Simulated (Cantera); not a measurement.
A closed system holds: 1 mol Si, 11 mol NH3, 64 mol CO, 0.0019 mol H2, at 0.510 bar.

These are equilibrium values from Cantera (NASA tables, ideal gas, pure condensed phases), not measurements of a reactor. Candidate condensed phases: C, C6H6, C7H8, C8H18, H2O, Si, SiC, SiO2, Si2N2O, Si3N4; 151 gas species. The tables hold silica as quartz up to 1696 K and as liquid above; real silica turns to tridymite and cristobalite and melts near 1996 K. Rates play no part.

x: gas mole fraction; n: condensed amount in mol.

```json
[
 {"T (K)": "1175", "x CO": "0.728", "x H2": "0.195", "x N2": "0.0661", "x CO2": "0.00733", "x SiO": "1.47e-12", "x H2O": "0.00251", "x HCN": "6.38e-6", "n C(graphite)": "?", "n SiO2(β-quartz)": "1.00", "n Si2N2O(s)": "0", "n SiC(s)": "0"},
 {"T (K)": "1275", "x CO": "0.736", "x H2": "0.196", "x N2": "0.0657", "x CO2": "0.00193", "x SiO": "3.51e-10", "x H2O": "0.000856", "x HCN": "1.85e-5", "n C(graphite)": "2.22", "n SiO2(β-quartz)": "1.00", "n Si2N2O(s)": "0", "n SiC(s)": "0"},
 {"T (K)": "1375", "x CO": "0.737", "x H2": "0.196", "x N2": "0.0655", "x CO2": "0.000617", "x SiO": "3.72e-8", "x H2O": "0.000339", "x HCN": "4.58e-5", "n C(graphite)": "2.07", "n SiO2(β-quartz)": "1.000", "n Si2N2O(s)": "0", "n SiC(s)": "0"},
 {"T (K)": "1475", "x CO": "0.738", "x H2": "0.196", "x N2": "0.0655", "x CO2": "0.000231", "x SiO": "2.07e-6", "x H2O": "0.000152", "x HCN": "0.000100", "n C(graphite)": "2.02", "n SiO2(β-quartz)": "1.000", "n Si2N2O(s)": "0", "n SiC(s)": "0"},
 {"T (K)": "1575", "x CO": "0.738", "x H2": "0.196", "x N2": "0.0654", "x CO2": "9.82e-5", "x SiO": "6.85e-5", "x H2O": "7.58e-5", "x HCN": "0.000198", "n C(graphite)": "1.99", "n SiO2(β-quartz)": "0.994", "n Si2N2O(s)": "0", "n SiC(s)": "0"},
 {"T (K)": "1675", "x CO": "0.746", "x H2": "0.194", "x N2": "0.0590", "x CO2": "4.76e-5", "x SiO": "0.000735", "x H2O": "4.10e-5", "x HCN": "0.000341", "n C(graphite)": "?", "n SiO2(β-quartz)": "0", "n Si2N2O(s)": "0.469", "n SiC(s)": "0"},
 {"T (K)": "1775", "x CO": "0.742", "x H2": "0.193", "x N2": "0.0602", "x CO2": "2.44e-5", "x SiO": "0.00382", "x H2O": "2.36e-5", "x HCN": "0.000585", "n C(graphite)": "?", "n SiO2(β-quartz)": "0", "n Si2N2O(s)": "0.337", "n SiC(s)": "0"},
 {"T (K)": "1875", "x CO": "0.738", "x H2": "0.191", "x N2": "0.0635", "x CO2": "1.51e-5", "x SiO": "0.00630", "x H2O": "1.60e-5", "x HCN": "0.000859", "n C(graphite)": "?", "n SiO2(β-quartz)": "0", "n Si2N2O(s)": "0", "n SiC(s)": "0.458"}
]
```

**Question.** What belongs in the gaps?

**Answer.** 
- 1175, n C(graphite): 2.79
- 1675, n C(graphite): 0.505
- 1775, n C(graphite): 0.609
- 1875, n C(graphite): 0
